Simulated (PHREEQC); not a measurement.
Part of a PHREEQC output (ion-association model, wateq4f.dat) (species under 1e-09 mol/kgw left out):

```
Initial solution 1.

-----------------------------Solution composition------------------------------

	Elements           Molality       Moles

	B                 1.980e-03   1.980e-03
	Cl                9.400e-03   9.400e-03
	Cu(2)             9.900e-04   9.900e-04
	F                 7.920e-03   7.920e-03

----------------------------Description of solution----------------------------

                                       pH  =   2.098      Charge balance
                                       pe  =   4.000
                        Activity of water  =   1.000
                 Ionic strength (mol/kgw)  =   1.171e-02
                       Mass of water (kg)  =   1.000e+00
                 Total alkalinity (eq/kg)  =  -1.534e-02
                       Temperature (°C)  =  25.00
                  Electrical balance (eq)  =  -9.041e-12
 Percent error, 100*(Cat-|An|)/(Cat+|An|)  =  -0.00
                               Iterations  =  11
                                  Total H  = 1.110280e+02
                                  Total O  = 5.550928e+01

----------------------------Distribution of species----------------------------

                                               Log       Log       Log    mole V
   Species          Molality    Activity  Molality  Activity     Gamma  cm³/mol

   H+              8.779e-03   7.974e-03    -2.057    -2.098    -0.042      0.00
   H2O             5.551e+01   9.996e-01     1.744    -0.000     0.000     18.07
B             1.980e-03
   H3BO3           9.683e-04   9.709e-04    -3.014    -3.013     0.001     (0)
   BF4-            8.873e-04   7.896e-04    -3.052    -3.103    -0.051     (0)
   BF3OH-          9.017e-05   8.024e-05    -4.045    -4.096    -0.051     (0)
   BF2(OH)2-       3.405e-05   3.030e-05    -4.468    -4.519    -0.051     (0)
   BF(OH)3-        1.315e-07   1.170e-07    -6.881    -6.932    -0.051     (0)
Cl            9.400e-03
   Cl-             9.384e-03   8.384e-03    -2.028    -2.077    -0.049     (0)
   CuCl+           1.609e-05   1.440e-05    -4.793    -4.842    -0.048     (0)
   CuCl2           6.465e-08   6.482e-08    -7.189    -7.188     0.001     (0)
Cu(2)         9.900e-04
   Cu+2            9.699e-04   6.379e-04    -3.013    -3.195    -0.182     (0)
   CuCl+           1.609e-05   1.440e-05    -4.793    -4.842    -0.048     (0)
   CuF+            3.926e-06   3.515e-06    -5.406    -5.454    -0.048     (0)
   CuCl2           6.465e-08   6.482e-08    -7.189    -7.188     0.001     (0)
F             7.920e-03
   HF              3.611e-03   3.621e-03    -2.442    -2.441     0.001     (0)
   BF4-            8.873e-04   7.896e-04    -3.052    -3.103    -0.051     (0)
   F-              3.390e-04   3.028e-04    -3.470    -3.519    -0.049     (0)
   BF3OH-          9.017e-05   8.024e-05    -4.045    -4.096    -0.051     (0)
   H2F2            3.408e-05   3.417e-05    -4.468    -4.466     0.001     (0)
   BF2(OH)2-       3.405e-05   3.030e-05    -4.468    -4.519    -0.051     (0)
   HF2-            4.711e-06   4.207e-06    -5.327    -5.376    -0.049     (0)
   CuF+            3.926e-06   3.515e-06    -5.406    -5.454    -0.048     (0)
   BF(OH)3-        1.315e-07   1.170e-07    -6.881    -6.932    -0.051     (0)

------------------------------Saturation indices-------------------------------

  Phase               SI** log IAP   log K(298 K,   1 atm)

  Atacamite        -9.51     -2.17    7.34  Cu2(OH)3Cl
  Cu(OH)2          -7.64      1.00    8.64  Cu(OH)2
  CuF2             -9.61    -10.23   -0.62  CuF2
  CuF2:2H2O        -5.68    -10.23   -4.55  CuF2:2H2O
  H2(g)           -12.20    -15.35   -3.15  H2
  H2O(g)           -1.51     -0.00    1.51  H2O
  Melanothallite  -11.08     -7.35    3.73  CuCl2
  O2(g)           -58.79    -61.69   -2.89  O2
  Tenorite         -6.62      1.00    7.62  CuO

**For a gas, SI = log10(fugacity). Fugacity = pressure * phi / 1 atm.
  For ideal gases, phi = 1.
```

Task: What share of the Cu does its main species hold, and what mean charge does dissolved Cu carry?

Result: Cu+2 holds 98 % of the Cu; over all its species the charge per Cu is 1.98.

No solid was allowed to form. Real BF4- forms and hydrolyses slowly; the run takes it at equilibrium. Rows of some solids may be left out of the saturation table. The pe isn't typed and stays at its default of 4, so the indices of metals, sulfur and redox gases mean little.
